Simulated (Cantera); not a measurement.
A perfectly stirred reactor is fed with C₂H₄ : O₂ : N₂ : H₂ = 0.016 : 0.034 : 1 : 0.062 (molar parts), equivalence ratio 2.3, at 8.10 bar; it is held at 1275 K, and followed from long to short residence time.

Detailed kinetics in Cantera: GRI-Mech 3.0 (53 species, 325 reactions). GRI-Mech 3.0 was tuned for natural gas; its chemistry of ethylene as a main component is partial and can be far from experiment. The temperature is held fixed by assumption; the heat of reaction is taken as removed at once.

x: mole fraction; the columns are a selection and need not sum to one.

```json
[
 {"τ (s)": "1.0", "x C₂H₄": "0.00105", "x O₂": "0.000411", "x H₂O₂": "2.08e-8", "x NO": "2.14e-10", "x HCO": "1.12e-9", "x C₂H₂": "0.000636", "x CH₂": "2.92e-10"},
 {"τ (s)": "0.60", "x C₂H₄": "0.00109", "x O₂": "0.000530", "x H₂O₂": "3.14e-8", "x NO": "2.73e-10", "x HCO": "1.71e-9", "x C₂H₂": "0.000611", "x CH₂": "4.38e-10"},
 {"τ (s)": "0.35", "x C₂H₄": "0.00114", "x O₂": "0.000693", "x H₂O₂": "4.82e-8", "x NO": "3.48e-10", "x HCO": "2.70e-9", "x C₂H₂": "0.000581", "x CH₂": "6.72e-10"},
 {"τ (s)": "0.20", "x C₂H₄": "0.00120", "x O₂": "0.000914", "x H₂O₂": "7.47e-8", "x NO": "4.43e-10", "x HCO": "4.39e-9", "x C₂H₂": "0.000547", "x CH₂": "1.05e-9"},
 {"τ (s)": "0.12", "x C₂H₄": "0.00128", "x O₂": "(withheld)", "x H₂O₂": "(withheld)", "x NO": "5.49e-10", "x HCO": "(withheld)", "x C₂H₂": "0.000514", "x CH₂": "(withheld)"},
 {"τ (s)": "0.068", "x C₂H₄": "0.00139", "x O₂": "0.00156", "x H₂O₂": "1.74e-7", "x NO": "6.93e-10", "x HCO": "1.14e-8", "x C₂H₂": "0.000476", "x CH₂": "2.40e-9"},
 {"τ (s)": "0.040", "x C₂H₄": "0.00152", "x O₂": "0.00202", "x H₂O₂": "2.66e-7", "x NO": "8.57e-10", "x HCO": "1.82e-8", "x C₂H₂": "0.000439", "x CH₂": "3.56e-9"},
 {"τ (s)": "0.023", "x C₂H₄": "0.00170", "x O₂": "0.00265", "x H₂O₂": "4.19e-7", "x NO": "1.06e-9", "x HCO": "2.98e-8", "x C₂H₂": "0.000402", "x CH₂": "5.29e-9"},
 {"τ (s)": "0.013", "x C₂H₄": "0.00193", "x O₂": "0.00348", "x H₂O₂": "6.76e-7", "x NO": "1.29e-9", "x HCO": "4.90e-8", "x C₂H₂": "0.000366", "x CH₂": "7.85e-9"},
 {"τ (s)": "0.0078", "x C₂H₄": "0.00219", "x O₂": "0.00442", "x H₂O₂": "1.05e-6", "x NO": "1.52e-9", "x HCO": "7.60e-8", "x C₂H₂": "0.000338", "x CH₂": "1.10e-8"},
 {"τ (s)": "0.0045", "x C₂H₄": "(withheld)", "x O₂": "(withheld)", "x H₂O₂": "(withheld)", "x NO": "(withheld)", "x HCO": "(withheld)", "x C₂H₂": "0.000311", "x CH₂": "(withheld)"}
]
```

### Question
Fill in the missing entries.

### Answer

- 0.12, x O₂: 0.00118
- 0.12, x H₂O₂: 1.11e-7
- 0.12, x HCO: 6.87e-9
- 0.12, x CH₂: 1.56e-9
- 0.0045, x C₂H₄: 0.00255
- 0.0045, x O₂: 0.00568
- 0.0045, x H₂O₂: 1.70e-6
- 0.0045, x NO: 1.76e-9
- 0.0045, x HCO: 1.20e-7
- 0.0045, x CH₂: 1.57e-8
